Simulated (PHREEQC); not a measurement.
PHREEQC input (ion-association model, phreeqc.dat):

```
SOLUTION 1
  temp 55
  units mol/kgw
  pH 7 charge
  P 0.087
  Na 0.08761
END
```

Output (species under 1e-12 mol/kgw left out):

```
Initial solution 1.

-----------------------------Solution composition------------------------------

	Elements           Molality       Moles

	Na                8.761e-02   8.761e-02
	P                 8.700e-02   8.700e-02

----------------------------Description of solution----------------------------

                                       pH  =   4.785      Charge balance
                                       pe  =   4.000
    Specific Conductance (µS/cm,  55°C)  = 10566
                        Density (g/cm³)  =   0.99321
                               Volume (L)  =   1.01735
                        Activity of water  =   0.997
                 Ionic strength (mol/kgw)  =   8.838e-02
                       Mass of water (kg)  =   1.000e+00
                 Total alkalinity (eq/kg)  =   6.100e-04
                       Temperature (°C)  =  55.00
                  Electrical balance (eq)  =  -7.685e-11
 Percent error, 100*(Cat-|An|)/(Cat+|An|)  =  -0.00
                               Iterations  =   9
                                  Total H  = 1.111858e+02
                                  Total O  = 5.585422e+01

----------------------------Distribution of species----------------------------

                                               Log       Log       Log    mole V
   Species          Molality    Activity  Molality  Activity     Gamma  cm³/mol

   H+              1.994e-05   1.640e-05    -4.700    -4.785    -0.085      0.00
   OH-             5.855e-09   4.449e-09    -8.232    -8.352    -0.119     -3.43
   H2O             5.551e+01   9.970e-01     1.744    -0.001     0.000     18.28
Na            8.761e-02
   Na+             8.756e-02   6.843e-02    -1.058    -1.165    -0.107     -0.05
   NaHPO4-         5.056e-05   3.974e-05    -4.296    -4.401    -0.105     41.77
P             8.700e-02
   H2PO4-          8.593e-02   6.754e-02    -1.066    -1.170    -0.105     32.83
   HPO4-2          8.006e-04   2.978e-04    -3.097    -3.526    -0.429      6.40
   H3PO4           2.212e-04   2.257e-04    -3.655    -3.646     0.009     48.54
   NaHPO4-         5.056e-05   3.974e-05    -4.296    -4.401    -0.105     41.77
   PO4-3           1.529e-10   1.411e-11    -9.816   -10.850    -1.035    -23.85

------------------------------Saturation indices-------------------------------

  Phase               SI** log IAP   log K(328 K,   1 atm)

  H2(g)           -17.70    -20.84   -3.14  H2
  H2O(g)           -0.81     -0.00    0.81  H2O
  O2(g)           -38.86    -41.91   -3.05  O2

**For a gas, SI = log10(fugacity). Fugacity = pressure * phi / 1 atm.
  For ideal gases, phi = 1.
```

No solid was allowed to form. Species that the database lacks are ignored. Constants without temperature data keep their 25 °C values here. Rows of some solids may be left out of the saturation table. The pe isn't typed and stays at its default of 4, so the indices of metals, sulfur and redox gases mean little. Solids whose constants lack an enthalpy keep their 25 °C log K in the table.
